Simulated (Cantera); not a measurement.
A freely propagating, adiabatic, planar premixed flame of C2H4 : O2 : N2 = 1 : 3.95 : 13 (molar parts), equivalence ratio 0.76, unburnt at 450 K and 113 Torr; mixture-averaged transport, grid criteria slope 0.08 and curve 0.16, no radiation.

Detailed kinetics in Cantera: GRI-Mech 3.0 (53 species, 325 reactions). GRI-Mech 3.0 was tuned for natural gas; its chemistry of ethylene as a main component is partial and can be far from experiment. Burning velocities carry a grid error of a few per cent, more on coarse grids.

**Question.** What does this change do: inlet temperature 450 to 525 K?

**Answer.** 
```tsv
quantity	before	after
laminar burning velocity	180 cm/s	232 cm/s
thermal thickness	1.51 mm	1.50 mm
peak x(CH2)	4.95e-5	5.53e-5
peak x(C2H2)	0.00123	0.00134
peak x(HCO)	0.000129	0.000140
peak x(H2O2)	3.80e-5	4.22e-5
```
